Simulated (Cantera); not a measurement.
An adiabatic, constant-pressure homogeneous reactor starts with 2.72 % C2H4, 20.4 % O2, 76.8 % N2, equivalence ratio 0.40, at 1275 K and 1100000 Pa.

Detailed kinetics in Cantera: GRI-Mech 3.0 (53 species, 325 reactions). GRI-Mech 3.0 was tuned for natural gas; its chemistry of ethylene as a main component is partial and can be far from experiment.

**Question.** Predict: time of steepest temperature rise; temperature at 0.400 s; equilibrium temperature; x(O2) at 0.400 s; x(CO2) at 0.400 s; x(H2) at 0.400 s.

**Answer.** 
```json
{
 "time_of_steepest_temperature_rise": "0.196 ms",
 "temperature at 0.400 s": "2200 K",
 "equilibrium_temperature": "2200 K",
 "x(O2) at 0.400 s": "0.117 (gas-phase equilibrium 0.117)",
 "x(CO2) at 0.400 s": "0.0542 (gas-phase equilibrium 0.0542)",
 "x(H2) at 0.400 s": "5.40e-5 (gas-phase equilibrium 5.40e-5)"
}
```
